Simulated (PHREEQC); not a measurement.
0.4 g of hydrous ferric oxide (600 m²/g; 0.2 weak and 0.005 strong sites per Fe, Dzombak-Morel constants, diffuse double layer) in 1 kg of water with 0.1 mol/kgw of an inert sodium salt and 0.00035 mol/kgw NaAsO2, at 25 °C; the pH is set by adding NaOH or the inert anion's acid. The system is closed to oxygen. CO2 from the air is kept out. Precipitation was switched off in this run.

Base run: PHREEQC, ion-association model, wateq4f.dat. Each further column changes one thing. The table gives surface charge σ (C/m²).

```tsv
pH	base	background salt from 0.1 to 0.01 mol/kgw	oxide from 0.4 to 2 g/kgw
3	0.275	0.228	0.338
3.5	0.248	…	…
4	0.225	0.167	0.302
4.5	0.198	0.130	0.259
5	0.164	…	0.206
5.5	0.127	…	0.154
6	0.092	0.045	0.108
6.5	0.063	0.028	0.072
7	0.039	0.016	…
7.5	0.020	0.008	…
8	0.004	0.001	0.004
8.5	-0.013	-0.005	-0.014
9	-0.030	-0.012	-0.034
```

Problem. Complete the blanks.

Solution. 
- 3.5, background salt from 0.1 to 0.01 mol/kgw: 0.201
- 3.5, oxide from 0.4 to 2 g/kgw: 0.327
- 5, background salt from 0.1 to 0.01 mol/kgw: 0.095
- 5.5, background salt from 0.1 to 0.01 mol/kgw: 0.067
- 7, oxide from 0.4 to 2 g/kgw: 0.044
- 7.5, oxide from 0.4 to 2 g/kgw: 0.022

The oxide is taken as insoluble; below pH 4 it would dissolve.
